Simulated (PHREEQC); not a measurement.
Part of a PHREEQC output (ion-association model, phreeqc.dat) (species under 1e-09 mol/kgw left out):

```
Initial solution 1.

-----------------------------Solution composition------------------------------

	Elements           Molality       Moles

	Ca                3.090e-03   3.090e-03
	Cl                3.930e-03   3.930e-03
	Cu(2)             1.210e-05   1.210e-05
	K                 2.860e-03   2.860e-03
	Mg                7.220e-04   7.220e-04
	Na                2.120e-03   2.120e-03
	O(0)              3.660e-06   3.660e-06
	S(6)              1.870e-02   1.870e-02

----------------------------Description of solution----------------------------

                                       pH  =   1.840
                                       pe  =  11.800
    Specific Conductance (µS/cm,  50°C)  = 11822
                        Density (g/cm³)  =   0.98967
                               Volume (L)  =   1.01273
                        Activity of water  =   0.999
                 Ionic strength (mol/kgw)  =   3.730e-02
                       Mass of water (kg)  =   1.000e+00
                 Total alkalinity (eq/kg)  =  -2.732e-02
                       Temperature (°C)  =  50.00
                  Electrical balance (eq)  =  -1.382e-03
 Percent error, 100*(Cat-|An|)/(Cat+|An|)  =  -2.49
                               Iterations  =   6
                                  Total H  = 1.110398e+02
                                  Total O  = 5.558102e+01

---------------------------------Redox couples---------------------------------

	Redox couple             pe  Eh (volts)

	O(-2)/O(0)          16.3359      1.0474

----------------------------Distribution of species----------------------------

                                               Log       Log       Log    mole V
   Species          Molality    Activity  Molality  Activity     Gamma  cm³/mol

   H+              1.680e-02   1.445e-02    -1.775    -1.840    -0.065      0.00
   H2O             5.551e+01   9.992e-01     1.744    -0.000     0.000     18.23
Ca            3.090e-03
   Ca+2            2.188e-03   1.081e-03    -2.660    -2.966    -0.306    -17.64
   CaSO4           7.667e-04   7.733e-04    -3.115    -3.112     0.004      8.19
   CaHSO4+         1.349e-04   1.120e-04    -3.870    -3.951    -0.081     (0)
Cl            3.930e-03
   Cl-             3.930e-03   3.246e-03    -2.406    -2.489    -0.083     18.42
   CuCl+           1.400e-07   1.159e-07    -6.854    -6.936    -0.082     -3.91
Cu(2)         1.210e-05
   Cu+2            8.515e-06   4.287e-06    -5.070    -5.368    -0.298    -26.58
   CuSO4           3.444e-06   3.474e-06    -5.463    -5.459     0.004     15.38
   CuCl+           1.400e-07   1.159e-07    -6.854    -6.936    -0.082     -3.91
K             2.860e-03
   K+              2.763e-03   2.279e-03    -2.559    -2.642    -0.084      9.74
   KSO4-           9.669e-05   8.105e-05    -4.015    -4.091    -0.077     34.52
Mg            7.220e-04
   Mg+2            4.203e-04   2.118e-04    -3.376    -3.674    -0.298    -22.22
   MgSO4           3.017e-04   3.043e-04    -3.520    -3.517     0.004      6.53
Na            2.120e-03
   Na+             2.079e-03   1.735e-03    -2.682    -2.761    -0.079     -0.31
   NaSO4-          4.063e-05   3.406e-05    -4.391    -4.468    -0.077     13.86
O(0)          3.660e-06
   O2              1.830e-06   1.846e-06    -5.738    -5.734     0.004     31.92
S(6)          1.870e-02
   HSO4-           1.038e-02   8.623e-03    -1.984    -2.064    -0.081     41.45
   SO4-2           6.976e-03   3.385e-03    -2.156    -2.470    -0.314     16.83
   CaSO4           7.667e-04   7.733e-04    -3.115    -3.112     0.004      8.19
   MgSO4           3.017e-04   3.043e-04    -3.520    -3.517     0.004      6.53
   CaHSO4+         1.349e-04   1.120e-04    -3.870    -3.951    -0.081     (0)
   KSO4-           9.669e-05   8.105e-05    -4.015    -4.091    -0.077     34.52
   NaSO4-          4.063e-05   3.406e-05    -4.391    -4.468    -0.077     13.86
   CuSO4           3.444e-06   3.474e-06    -5.463    -5.459     0.004     15.38

------------------------------Saturation indices-------------------------------

  Phase               SI** log IAP   log K(323 K,   1 atm)

  Gypsum           -0.82     -5.44   -4.62  CaSO4:2H2O
  H2(g)           -27.39    -30.53   -3.14  H2
  H2O(g)           -0.92     -0.00    0.92  H2O
  Halite           -6.84     -5.25    1.59  NaCl
  O2(g)            -2.70     -5.73   -3.03  O2
  Sylvite          -6.15     -5.13    1.02  KCl

**For a gas, SI = log10(fugacity). Fugacity = pressure * phi / 1 atm.
  For ideal gases, phi = 1.
```

Task: What share of the Na does its main species hold, and what mean charge does dissolved Na carry?

Result: Na+ holds 98 % of the Na; over all its species the charge per Na is 0.96.

Precipitation was switched off in this run. Away from 25 °C the constants follow the database's enthalpies or fits; those with neither stay at their 25 °C values. Rows of some solids may be left out of the saturation table. Solids whose constants lack an enthalpy keep their 25 °C log K in the table.
